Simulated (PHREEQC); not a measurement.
Part of a PHREEQC output (ion-association model, wateq4f.dat) (species under 1e-09 mol/kgw left out):

```
Initial solution 1.

-----------------------------Solution composition------------------------------

	Elements           Molality       Moles

	Cl                2.790e-01   2.790e-01
	Fe(3)             9.300e-02   9.300e-02
	Mg                2.500e-01   2.500e-01
	Na                2.200e-02   2.200e-02
	S(6)              2.610e-01   2.610e-01

----------------------------Description of solution----------------------------

                                       pH  =   2.597      Charge balance
                                       pe  =   4.000
                        Activity of water  =   0.988
                 Ionic strength (mol/kgw)  =   6.704e-01
                       Mass of water (kg)  =   1.000e+00
                 Total alkalinity (eq/kg)  =  -1.860e-01
                       Temperature (°C)  =  25.00
                  Electrical balance (eq)  =  -1.413e-13
 Percent error, 100*(Cat-|An|)/(Cat+|An|)  =  -0.00
                               Iterations  =  13
                                  Total H  = 1.110300e+02
                                  Total O  = 5.655900e+01

----------------------------Distribution of species----------------------------

                                               Log       Log       Log    mole V
   Species          Molality    Activity  Molality  Activity     Gamma  cm³/mol

   H+              3.353e-03   2.531e-03    -2.475    -2.597    -0.122      0.00
   H2O             5.551e+01   9.880e-01     1.744    -0.005     0.000     18.07
Cl            2.790e-01
   Cl-             2.685e-01   1.675e-01    -0.571    -0.776    -0.205     (0)
   FeCl+2          7.533e-03   1.461e-03    -2.123    -2.835    -0.712     (0)
   FeCl2+          1.464e-03   1.093e-03    -2.835    -2.962    -0.127     (0)
   FeCl3           1.568e-05   1.830e-05    -4.805    -4.738     0.067     (0)
Fe(3)         9.300e-02
   FeSO4+          5.772e-02   3.830e-02    -1.239    -1.417    -0.178     (0)
   Fe(SO4)2-       1.358e-02   1.013e-02    -1.867    -1.994    -0.127     (0)
   FeCl+2          7.533e-03   1.461e-03    -2.123    -2.835    -0.712     (0)
   FeOH+2          3.754e-03   7.280e-04    -2.426    -3.138    -0.712     (0)
   Fe+3            3.626e-03   2.889e-04    -2.441    -3.539    -1.099     (0)
   Fe2(OH)2+4      1.537e-03   1.426e-05    -2.813    -4.846    -2.032     (0)
   FeCl2+          1.464e-03   1.093e-03    -2.835    -2.962    -0.127     (0)
   FeHSO4+2        8.365e-04   2.596e-04    -3.078    -3.586    -0.508     (0)
   Fe3(OH)4+5      4.202e-04   2.804e-07    -3.376    -6.552    -3.176     (0)
   Fe(OH)2+        1.393e-04   9.409e-05    -3.856    -4.026    -0.170     (0)
   FeCl3           1.568e-05   1.830e-05    -4.805    -4.738     0.067     (0)
   Fe(OH)3         4.054e-09   4.731e-09    -8.392    -8.325     0.067     (0)
Mg            2.500e-01
   Mg+2            1.470e-01   4.242e-02    -0.833    -1.372    -0.540     (0)
   MgSO4           1.030e-01   1.202e-01    -0.987    -0.920     0.067     (0)
Na            2.200e-02
   Na+             2.069e-02   1.462e-02    -1.684    -1.835    -0.151     (0)
   NaSO4-          1.311e-03   8.859e-04    -2.882    -3.053    -0.170     (0)
S(6)          2.610e-01
   MgSO4           1.030e-01   1.202e-01    -0.987    -0.920     0.067     (0)
   SO4-2           6.633e-02   1.209e-02    -1.178    -1.917    -0.739     (0)
   FeSO4+          5.772e-02   3.830e-02    -1.239    -1.417    -0.178     (0)
   Fe(SO4)2-       1.358e-02   1.013e-02    -1.867    -1.994    -0.127     (0)
   HSO4-           4.598e-03   2.976e-03    -2.337    -2.526    -0.189     (0)
   NaSO4-          1.311e-03   8.859e-04    -2.882    -3.053    -0.170     (0)
   FeHSO4+2        8.365e-04   2.596e-04    -3.078    -3.586    -0.508     (0)

------------------------------Saturation indices-------------------------------

  Phase               SI** log IAP   log K(298 K,   1 atm)

  Brucite         -13.03      3.81   16.84  Mg(OH)2
  Epsomite         -1.19     -3.33   -2.14  MgSO4:7H2O
  Fe(OH)2.7Cl.3     6.26      3.22   -3.04  Fe(OH)2.7Cl0.3
  Fe(OH)3(a)       -0.66      4.23    4.89  Fe(OH)3
  Goethite          5.24      4.24   -1.00  FeOOH
  H2(g)           -13.19    -16.34   -3.15  H2
  H2O(g)           -1.52     -0.01    1.51  H2O
  Halite           -4.19     -2.61    1.58  NaCl
  Hematite         12.49      8.49   -4.01  Fe2O3
  Jarosite-Na       4.54     -0.74   -5.28  NaFe3(SO4)2(OH)6
  JarositeH         3.88     -1.51   -5.39  (H3O)Fe3(SO4)2(OH)6
  Maghemite         2.10      8.49    6.39  Fe2O3
  Mirabilite       -4.53     -5.64   -1.11  Na2SO4:10H2O
  O2(g)           -56.81    -59.70   -2.89  O2
  Thenardite       -5.41     -5.59   -0.18  Na2SO4

**For a gas, SI = log10(fugacity). Fugacity = pressure * phi / 1 atm.
  For ideal gases, phi = 1.
```

Q: What share of the Cl does its main species hold, and what mean charge does dissolved Cl carry?

A: Cl- holds 96 % of the Cl; over all its species the charge per Cl is -0.90.

Precipitation was switched off in this run. Examples of supersaturated solids here: Jarosite-Na, Hematite (slow to form). Others may be too. Complexes and solids missing from the database can't appear. Rows of some solids may be left out of the saturation table. The pe isn't typed and stays at its default of 4, so the indices of metals, sulfur and redox gases mean little.
